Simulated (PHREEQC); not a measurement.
A PHREEQC input (ion-association model, wateq4f.dat):

```
SOLUTION 1
  temp 25
  units mg/kgw
  pH 5.84
  pe 12
  Na 0.0579
  K 7.9e-06
  Ca 0,118
  Mg 0.00493
  Cl 0.0649
  S(6) 0.11 as SO4
  Alkalinity 0.29 as HCO3
  Zn 0.0162
  Sr 0.0162
END
USE solution 1
EQUILIBRIUM_PHASES 1
  Celestite 0 0
  CO2(g) -2.5 10
END
```

The run finishes without an error or a warning.

Its last state differs from that of the intended input:

```json
[
 {"quantity": "pH", "as run": "5.31", "intended": "5.30"},
 {"quantity": "ionic strength (mol/kgw)", "as run": "1.31e-5", "intended": "1.90e-5"}
]
```

**Question.** One thing in the input isn't as intended. What explains the difference?

**Answer.** Several could match; the one computed here: The fault: a decimal comma in the Ca value. The line should read `Ca 0.118` where the input has `Ca 0,118`.
